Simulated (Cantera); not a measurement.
A freely propagating, adiabatic, planar premixed flame of 4.74 % C2H4, 18.0 % O2, 77.3 % N2, equivalence ratio 0.79, unburnt at 550 K and 5.53 atm; unity-Lewis-number transport, grid criteria slope 0.08 and curve 0.16, no radiation.

Computed with Cantera and GRI-Mech 3.0 (53 species, 325 reactions). GRI-Mech 3.0 was tuned for natural gas; its chemistry of ethylene as a main component is partial and can be far from experiment. Unity Lewis numbers drop preferential diffusion, which matters most where H2 and H carry the flame. Burning velocities carry a grid error of a few per cent, more on coarse grids.

Problem. Predict: laminar burning velocity; thermal thickness; peak x(H2O2); peak x(OH); peak x(CO); peak x(CH2CO).

Solution. 
- laminar burning velocity: 78.9 cm/s
- thermal thickness: 0.0721 mm
- peak x(H2O2): 0.000248
- peak x(OH): 0.00583
- peak x(CO): 0.0451
- peak x(CH2CO): 0.00187
